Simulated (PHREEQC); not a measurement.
PHREEQC input (ion-association model, wateq4f.dat):

```
SOLUTION_MASTER_SPECIES
  An  An-  0  An  62.0  # stands for a non-complexing anion
SOLUTION_SPECIES
  An- = An-
    -log_k 0
    -gamma 3.0 0
PHASES
  Fix_H+
    H+ = H+
    -log_k 0
SOLUTION 1
  temp 25
  units mmol/kgw
  pH 7 charge
  S(6) 0.00069
  Zn 0.00069
  F 0.00072
  Na 100.001
  Cl 0.00034
  Pb 0.00017
  An 100
END
SELECTED_OUTPUT 1
  -reset false
  -pH true
  -pe true
  -ionic_strength true
  -water true
  -totals Cl F Na Pb S Zn S(-2) S(6)
  -molalities Hfo_wOH Hfo_wOH2+ Hfo_wO- Hfo_sOH Hfo_sOH2+ Hfo_sO- Hfo_sOZn+ Hfo_wOZn+ Hfo_wSO4- Hfo_wOHSO4-2
    Hfo_sOPb+ Hfo_wOPb+ Hfo_wF Hfo_wOHF-
  -saturation_indices PbF2 Matlockite Zn(OH)2-e Zn4(OH)6SO4 Zn5(OH)8Cl2 Litharge Anglesite Cotunnite Laurionite Larnakite
    Halite Mirabilite Goslarite ZnF2
USER_PUNCH 1
  -headings sigma psi
  10 PUNCH EDL("sigma", "Hfo"), EDL("psi", "Hfo")
PRINT
  -reset false
USE solution 1
SURFACE 1
  Hfo_wOH 7.19101e-05 600 0.032
  Hfo_sOH 1.79775e-06
EQUILIBRIUM_PHASES 1
  Fix_H+ -4 HAn 10
    -force_equality true
  O2(g) -0.68 10
END
# ... the last block is repeated for the other 16 points of pH, with NaOH or the acid as the point needs
```

Selected output (columns that matter, 14 of 17 rows; pH added in front):

```
pH	mu	F	Na	Pb	S	Zn	si_PbF2	si_Matlockite	si_Zn(OH)2-e	si_Zn4(OH)6SO4	si_Zn5(OH)8Cl2	si_Litharge	si_Anglesite	si_Cotunnite
4	0.10016	5.225e-07	0.1	1.5015e-07	9.1633e-08	6.8998e-07	-12.731	-10.867	-10.062	-38.186	-52.477	-11.974	-7.005	-15.653
4.5	0.10007	5.4829e-07	0.1	8.1486e-08	1.4245e-07	6.8982e-07	-12.895	-11.082	-9.0618	-34.993	-48.477	-11.24	-7.0775	-15.919
5	0.10004	5.9247e-07	0.1	1.8251e-08	2.5606e-07	6.8859e-07	-13.457	-11.688	-8.0625	-31.741	-44.48	-10.89	-7.4725	-16.569
6	0.10002	6.7404e-07	0.1	3.8804e-10	5.9409e-07	6.2247e-07	-15.013	-13.304	-6.1065	-25.552	-36.7	-10.566	-8.7828	-18.245
6.5	0.10001	6.9715e-07	0.1	6.1776e-11	6.6519e-07	4.0587e-07	-15.79	-14.095	-5.2928	-23.248	-33.632	-10.372	-9.5403	-19.051
7	0.10001	7.0975e-07	0.1	1.0694e-11	6.8499e-07	1.2955e-07	-16.561	-14.875	-4.7906	-22.226	-32.121	-10.16	-10.315	-19.839
7.5	0.1	7.1579e-07	0.1	1.7708e-12	6.8915e-07	2.1797e-08	-17.409	-15.726	-4.5717	-22.348	-32.026	-10.015	-11.168	-20.694
8.5	0.10001	7.1937e-07	0.10001	8.9734e-14	6.8998e-07	5.7174e-10	-19.211	-17.531	-4.3652	-23.521	-32.993	-9.8213	-12.973	-22.5
9	0.10002	7.1976e-07	0.10002	3.5773e-14	6.9e-07	2.8536e-10	-20.102	-18.422	-4.2562	-24.085	-33.448	-9.7124	-13.865	-23.392
9.5	0.10005	7.199e-07	0.10006	2.2389e-14	6.9e-07	3.1913e-10	-20.961	-19.281	-4.1153	-24.522	-33.744	-9.5715	-14.724	-24.251
10	0.10014	7.1996e-07	0.10015	2.3983e-14	6.9e-07	4.8422e-10	-21.773	-20.093	-3.9282	-24.774	-33.809	-9.3843	-15.537	-25.064
11	0.10133	7.1999e-07	0.10135	1.9592e-13	6.9e-07	2.4588e-09	-23.199	-21.519	-3.3539	-24.479	-32.938	-8.8089	-16.963	-26.489
11.5	0.10419	7.2e-07	0.10421	2.1761e-12	6.9e-07	1.1546e-08	-23.759	-22.078	-2.9162	-23.733	-31.752	-8.3655	-17.525	-27.048
12	0.11329	7.2e-07	0.11332	5.9648e-11	6.9e-07	1.0604e-07	-24.172	-22.49	-2.3825	-22.614	-30.09	-7.769	-17.945	-27.459
```

Complexes and solids missing from the database can't appear.
